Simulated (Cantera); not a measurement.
Standard-state values (1 bar) from the NASA 1993 polynomials, evaluated with Cantera. Values are per mole of reaction as written; species without (g) are pure solids or liquids, kept so even where they would boil at 1 bar. TiO: taken at fixed stoichiometry.

Ti3O5 + 2 H2(g) = 3 TiO + 2 H2O(g)

```
T (K)    ΔH° (kJ)   ΔS° (J/K)    ΔG° (kJ)     log10 K
-----  ----------  ----------  ----------  ----------
450         342.2        77.1       307.5      -35.70
500    (withheld)  (withheld)  (withheld)  (withheld)
550    (withheld)  (withheld)  (withheld)  (withheld)
600         325.1        40.1       301.0      -26.20
650         324.0        38.4       299.0      -24.03
```

Task: Some entries are withheld; supply them.

Result: 
- 500, ΔH° (kJ): 327.5
- 500, ΔS° (J/K): 44.6
- 500, ΔG° (kJ): 305.2
- 500, log10 K: -31.89
- 550, ΔH° (kJ): 326.2
- 550, ΔS° (J/K): 42.1
- 550, ΔG° (kJ): 303.1
- 550, log10 K: -28.78
